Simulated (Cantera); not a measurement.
Charge: 1 mol c-C4F8, 0.035 mol Si, held at 2252 °C and 570 Torr.

Method: chemical equilibrium by Gibbs-energy minimisation in Cantera with the NASA 1993 tables (ideal gas, pure condensed phases). Candidate condensed phases: C, Si, SiC; 23 gas species. The feed counts by its element totals alone. The tables' values for C2F4, SiF3 are old estimates; treat these amounts as uncertain. Gases not in the tables: C2F6 and larger saturated fluorocarbons. Kinetics and transport are ignored.

Base state: CF4 0.587, CF2 0.299, F 0.0641, CF3 0.0342, SiF4 0.0138, CF 0.00226, C2F4 0.000111, C2F2 3.38e-5 (mole fractions); condensed: C(graphite).

Q: What changes in the equilibrium state with this change: Si from 0.035 to 0.19 mol?

A: 
| species | before | after |
|---|---|---|
| CF4 | 0.587 | 0.540 |
| CF2 | 0.299 | 0.287 |
| SiF4 | 0.0138 | 0.0759 |
| CF3 | 0.0342 | 0.0321 |
| F | 0.0641 | 0.0628 |
| SiF3 | 1.73e-5 | 9.67e-5 |
| C2F4 | 0.000111 | 0.000102 |
| C2F2 | 3.38e-5 | 3.25e-5 |
| CF | 0.00226 | 0.00221 |
| C(graphite), mol | 1.67 | 1.85 |
